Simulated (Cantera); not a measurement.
A freely propagating, adiabatic, planar premixed flame of 5.99 % C2H6, 21.0 % O2, 73.1 % N2, equivalence ratio 1.0, unburnt at 600 K and 2.07 atm; multicomponent+Soret transport, grid criteria slope 0.08 and curve 0.16, no radiation.

Computed with Cantera and GRI-Mech 3.0 (53 species, 325 reactions). Burning velocities carry a grid error of a few per cent, more on coarse grids.

x: mole fraction of selected species; z is measured from the peak of heat release.

```json
[
 {"z (mm)": "-0.434", "T (K)": "600", "u (m/s)": "1.33", "x C2H6": "0.0598", "x O2": "0.209", "x CO": "3.58e-6", "x CH3": "<1e-8", "x NO": "<1e-8", "x OH": "<1e-8"},
 {"z (mm)": "-0.290", "T (K)": "601", "u (m/s)": "1.33", "x C2H6": "0.0598", "x O2": "0.209", "x CO": "4.67e-5", "x CH3": "<1e-8", "x NO": "<1e-8", "x OH": "<1e-8"},
 {"z (mm)": "-0.217", "T (K)": "607", "u (m/s)": "1.35", "x C2H6": "0.0596", "x O2": "0.208", "x CO": "0.000237", "x CH3": "2.10e-8", "x NO": "1.44e-8", "x OH": "<1e-8"},
 {"z (mm)": "-0.145", "T (K)": "652", "u (m/s)": "1.46", "x C2H6": "0.0588", "x O2": "0.204", "x CO": "0.00182", "x CH3": "5.66e-7", "x NO": "1.31e-7", "x OH": "2.73e-8"},
 {"z (mm)": "-0.0724", "T (K)": "?", "u (m/s)": "2.28", "x C2H6": "?", "x O2": "?", "x CO": "?", "x CH3": "?", "x NO": "?", "x OH": "?"},
 {"z (mm)": "-0.0362", "T (K)": "1422", "u (m/s)": "3.33", "x C2H6": "0.0200", "x O2": "0.125", "x CO": "0.0384", "x CH3": "0.00227", "x NO": "6.22e-6", "x OH": "0.000282"},
 {"z (mm)": "0", "T (K)": "?", "u (m/s)": "4.40", "x C2H6": "?", "x O2": "?", "x CO": "0.0633", "x CH3": "?", "x NO": "?", "x OH": "?"},
 {"z (mm)": "0.0362", "T (K)": "2021", "u (m/s)": "4.85", "x C2H6": "5.22e-6", "x O2": "0.0438", "x CO": "0.0654", "x CH3": "0.000249", "x NO": "2.37e-5", "x OH": "0.00764"},
 {"z (mm)": "0.0724", "T (K)": "2079", "u (m/s)": "4.97", "x C2H6": "<1e-8", "x O2": "0.0322", "x CO": "0.0558", "x CH3": "1.23e-5", "x NO": "3.17e-5", "x OH": "0.0103"},
 {"z (mm)": "0.145", "T (K)": "2145", "u (m/s)": "5.09", "x C2H6": "<1e-8", "x O2": "0.0253", "x CO": "0.0438", "x CH3": "3.60e-8", "x NO": "4.13e-5", "x OH": "0.0114"},
 {"z (mm)": "0.290", "T (K)": "2228", "u (m/s)": "5.25", "x C2H6": "<1e-8", "x O2": "0.0214", "x CO": "0.0367", "x CH3": "<1e-8", "x NO": "5.58e-5", "x OH": "0.0113"},
 {"z (mm)": "0.579", "T (K)": "2318", "u (m/s)": "5.44", "x C2H6": "<1e-8", "x O2": "0.0180", "x CO": "0.0322", "x CH3": "<1e-8", "x NO": "8.30e-5", "x OH": "0.0103"},
 {"z (mm)": "1.16", "T (K)": "2400", "u (m/s)": "5.60", "x C2H6": "<1e-8", "x O2": "0.0146", "x CO": "0.0276", "x CH3": "<1e-8", "x NO": "0.000134", "x OH": "0.00888"}
]
```

Question: Fill in the missing entries.

Answer: 
- -0.0724, T (K): 1000
- -0.0724, x C2H6: 0.0446
- -0.0724, x O2: 0.170
- -0.0724, x CO: 0.0163
- -0.0724, x CH3: 0.000229
- -0.0724, x NO: 2.11e-6
- -0.0724, x OH: 2.33e-5
- 0, T (K): 1839
- 0, x C2H6: 0.00140
- 0, x O2: 0.0741
- 0, x CH3: 0.00254
- 0, x NO: 1.35e-5
- 0, x OH: 0.00269
